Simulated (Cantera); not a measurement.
Source: NASA polynomial tables (part measured, part estimated), evaluated in Cantera. Values are per mole of reaction as written; species without (g) are pure solids or liquids, kept so even where they would boil at 1 bar.

3 NO(g) + 2 CrN → Cr₂O₃ + 5 N(g)

| T (K) | ΔH° (kJ) | ΔS° (J/K) | ΔG° (kJ) | log10 K |
|---|---|---|---|---|
| 300 | 1189.1 | 139.8 | 1147.2 | -199.74 |
| 1173 | 1212.6 | 178.0 | 1003.7 | -44.69 |
| 1273 | ___ | ___ | ___ | ___ |
| 1373 | 1216.4 | 181.1 | 967.8 | -36.82 |
| 1473 | 1218.2 | 182.3 | 949.6 | -33.67 |
| 1573 | ___ | ___ | ___ | ___ |
| 1673 | 1221.3 | 184.3 | 912.9 | -28.50 |

Task: What belongs in the gaps?

Result: 
- 1273, ΔH° (kJ): 1214.5
- 1273, ΔS° (J/K): 179.7
- 1273, ΔG° (kJ): 985.8
- 1273, log10 K: -40.45
- 1573, ΔH° (kJ): 1219.8
- 1573, ΔS° (J/K): 183.4
- 1573, ΔG° (kJ): 931.3
- 1573, log10 K: -30.93
